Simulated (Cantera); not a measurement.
A freely propagating, adiabatic, planar premixed flame of 10.4 % CH₃OH, 18.8 % O₂, 70.8 % N₂, equivalence ratio 0.83, unburnt at 500 K and 2.96 atm; mixture-averaged transport, grid criteria slope 0.08 and curve 0.16, no radiation.

Detailed kinetics in Cantera: GRI-Mech 3.0 (53 species, 325 reactions). GRI-Mech 3.0 was tuned for natural gas; its chemistry of methanol as a main component is partial and can be far from experiment. Burning velocities carry a grid error of a few per cent, more on coarse grids.

### Question
Predict: laminar burning velocity; thermal thickness; peak x(CH₂CO); peak x(H₂O₂); peak x(O).

### Answer
```json
{
 "laminar_burning_velocity": "52.9 cm/s",
 "thermal_thickness": "0.153 mm",
 "peak x(CH₂CO)": "1.22e-6",
 "peak x(H₂O₂)": "0.000970",
 "peak x(O)": "0.00276"
}
```
